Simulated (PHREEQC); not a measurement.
Solution (20 °C): 0.052 mmol/kgw CuCl2, 0.0028 mmol/kgw HNO3 and 0.0026 mmol/kgw FeCl3. Closed to the air; pH follows from the charge balance.

The numbers come from PHREEQC with the ion-association model, wateq4f.dat.

Problem. Give the saturation index SI = log(IAP/K) of Atacamite (Cu2(OH)3Cl), Fe(OH)3(a) (Fe(OH)3), Hematite (Fe2O3), Tenorite (CuO), before anything precipitates. Which could form?

Solution. Atacamite -4.85; Fe(OH)3(a) +0.48; Hematite +14.37; Tenorite -1.92. Supersaturated: Fe(OH)3(a), Hematite. (pH 5.10.)

A positive SI says that a solid can form, not how fast.
